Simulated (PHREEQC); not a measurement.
Predominance of Pb at 25 °C: total Pb 0.004 mol/kgw, in an inert sodium salt; pH is set by adding NaOH or an inert acid, and the ionic strength runs from 0.030 to 0.35 mol/kgw over the map. No CO2 enters from the air. The second axis is log10 of total P in mol/kgw; Pb is present as Pb, under 0.21 atm of O2. Only these solids could form: Litharge, Hxypyromorphite.  Each point names the form that holds most of the Pb.

Model: ion-association model, wateq4f.dat, run in PHREEQC.

```
log total P | pH from 1 to 9 in steps of 0.5
  -1.2 | 1  1  1  2  2  2  2  2  2  2  2  2  2  2  2  2  2
 -1.62 | 1  1  1  2  2  2  2  2  2  2  2  2  2  2  2  2  2
 -2.03 | 1  1  1  1  2  2  2  2  2  2  2  2  2  2  2  2  2
 -2.45 | 1  1  1  1  2  2  2  2  2  2  2  2  2  2  2  2  2
 -2.87 | 1  1  1  1  1  2  2  2  2  2  2  2  2  2  2  2  2
 -3.28 | 1  1  1  1  1  1  1  1  1  1  1  1  1  3  3  3  4
  -3.7 | 1  1  1  1  1  1  1  1  1  1  1  1  1  3  3  3  4
 -4.12 | 1  1  1  1  1  1  1  1  1  1  1  1  1  3  3  3  4
 -4.53 | 1  1  1  1  1  1  1  1  1  1  1  1  1  3  3  3  4
 -4.95 | 1  1  1  1  1  1  1  1  1  1  1  1  1  3  3  3  4
 -5.37 | 1  1  1  1  1  1  1  1  1  1  1  1  1  3  3  3  4
 -5.78 | 1  1  1  1  1  1  1  1  1  1  1  1  1  3  3  3  4
  -6.2 | 1  1  1  1  1  1  1  1  1  1  1  1  1  3  3  3  4
```

Key: 1 = Pb+2, 2 = Hxypyromorphite (solid), 3 = Pb3(OH)4+2, 4 = Litharge (solid).

Phases and species missing from the database can't appear, and slow reactions may keep a real system off this map. H3PO4, which wateq4f.dat lacks, is added to it with the constant of phreeqc.dat. The database has no phosphate complexes of Pb.
